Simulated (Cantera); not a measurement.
## Gas activation for diamond growth

An isothermal, constant-pressure homogeneous reactor starts with CH4 : H2 : CO2 : N2 = 0.011 : 1 : 0.013 : 0.012 (molar parts), at 1725 K and 0.188 atm.

Detailed kinetics in Cantera: GRI-Mech 3.0 (53 species, 325 reactions).

| t (s) | x CH4 | x H2 | x CO2 | x CH2CO | x CO |
|---|---|---|---|---|---|
| 0.000600 | 0.0106 | 0.965 | 0.0125 | <1e-12 | 2.30e-5 |
| 0.00246 | 0.0106 | 0.965 | 0.0122 | 1.54e-10 | 0.000368 |
| 0.0101 | 0.0104 | 0.961 | 0.00905 | 3.51e-9 | 0.00349 |
| 0.0416 | 0.00994 | 0.955 | 0.00214 | 1.42e-8 | 0.0104 |
| 0.171 | 0.00831 | 0.954 | 5.15e-5 | 3.04e-8 | 0.0125 |
| 0.702 | 0.00501 | 0.955 | 4.60e-5 | 5.65e-8 | 0.0126 |
| 2.88 | 0.00225 | 0.957 | 4.54e-5 | 7.04e-8 | 0.0131 |
| 11.9 | 0.00148 | 0.959 | 4.31e-5 | 4.90e-8 | 0.0150 |
| 48.7 | 0.000932 | 0.961 | 3.28e-5 | 1.60e-8 | 0.0187 |
| 200 | 0.000393 | 0.963 | 1.89e-5 | 2.36e-9 | 0.0216 |
x: mole fraction; the columns are a selection and need not sum to one.

Equilibrium at this temperature and pressure: CH4 1.60e-7, H2 0.964, CO2 1.26e-5, CH2CO <1e-12, CO 0.0227 (gas phase only).
